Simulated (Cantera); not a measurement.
Standard-state values (1 bar) from the NASA 1993 polynomials, evaluated with Cantera. Values are per mole of reaction as written; species without (g) are pure solids or liquids, kept so even where they would boil at 1 bar.

3 Si2N2O + 2 O3(g) ⇌ 3 N2O(g) + 6 SiO(g), with ΔH° = 2201.1 kJ and ΔS° = 1313.4 J/K at 300 K.

Problem. How far is the shortcut ΔG° ≈ ΔH°(300 K) − T·ΔS°(300 K) from the full temperature-dependent value at 350, 550, 750, 950, 1150, 1350, 1550, 1750, 1950 K?

Solution. 
| T (K) | shortcut (kJ) | full (kJ) | difference (kJ) | difference in log10 K |
|---|---|---|---|---|
| 350 | 1741.5 | 1741.4 | 0.0 | 0.00 |
| 550 | 1478.8 | 1480.6 | -1.8 | 0.17 |
| 750 | 1216.1 | 1224.8 | -8.7 | 0.61 |
| 950 | 953.4 | 973.6 | -20.1 | 1.11 |
| 1150 | 690.8 | 725.9 | -35.1 | 1.60 |
| 1350 | 428.1 | 481.4 | -53.3 | 2.06 |
| 1550 | 165.4 | 239.7 | -74.3 | 2.50 |
| 1750 | -97.2 | 0.7 | -97.9 | 2.92 |
| 1950 | -359.9 | -235.7 | -124.3 | 3.33 |
The shortcut ignores the heat-capacity change of the reaction.
